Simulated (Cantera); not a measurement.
An isothermal, constant-pressure homogeneous reactor starts with C₂H₄ : O₂ : N₂ = 0.0022 : 0.027 : 1 (molar parts), at 950 K and 1430 Torr. Integrator tolerance rtol = 1e-08.

Computed with Cantera and GRI-Mech 3.0 (53 species, 325 reactions). GRI-Mech 3.0 was tuned for natural gas; its chemistry of ethylene as a main component is partial and can be far from experiment. Below about 1000 K GRI-Mech 3.0 lacks low-temperature oxidation paths.

**Question.** What does this change do: O2 0.027 to 0.01 parts?

**Answer.** 
```tsv
quantity	before	after
x(C₂H₄) at 50.0 s	<1e-12 (gas-phase equilibrium <1e-12)	<1e-12 (gas-phase equilibrium <1e-12)
x(O₂) at 50.0 s	0.0199 (gas-phase equilibrium 0.0198)	0.00351 (gas-phase equilibrium 0.00336)
x(CO) at 50.0 s	0.000229 (gas-phase equilibrium <1e-12)	0.000312 (gas-phase equilibrium <1e-12)
x(HCO) at 50.0 s	<1e-12 (gas-phase equilibrium <1e-12)	<1e-12 (gas-phase equilibrium <1e-12)
x(HO₂) at 50.0 s	2.70e-7 (gas-phase equilibrium 1.66e-11)	3.03e-7 (gas-phase equilibrium 4.42e-12)
x(OH) at 50.0 s	6.50e-9 (gas-phase equilibrium 4.03e-9)	6.62e-9 (gas-phase equilibrium 2.60e-9)
x(H) at 50.0 s	9.74e-11 (gas-phase equilibrium <1e-12)	7.41e-10 (gas-phase equilibrium <1e-12)
```
